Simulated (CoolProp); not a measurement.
A simple Rankine cycle with isopentane: condensing at 324.15 K, boiler at 1.01 MPa, turbine inlet 404.6 K, turbine efficiency 0.6, pump efficiency 0.8, no recuperator. Each further row changes one setting.

Model: reference Helmholtz-energy equation of state, Lemmon 2006, in CoolProp. It is a short technical equation, of lower accuracy than the large ones.

```csv
case,thermal efficiency (%),net work (kJ/kg),heat in (kJ/kg),turbine exit temperature (K),volume ratio over the turbine
as stated,___,35.5,460,375.7,5.20
turbine inlet 424.6 K,7.5,___,508,397.2,5.08
condensing temperature 316.15 K,8.6,41.1,___,372.2,6.62
boiler pressure 0.707 MPa,6.1,28.9,471,384.1,3.47
turbine efficiency 0.5,6.4,29.3,460,378.7,5.25
```

### Question
Some entries are withheld; supply them.

### Answer

- as stated, thermal efficiency (%): 7.7
- turbine inlet 424.6 K, net work (kJ/kg): 38.3
- condensing temperature 316.15 K, heat in (kJ/kg): 480
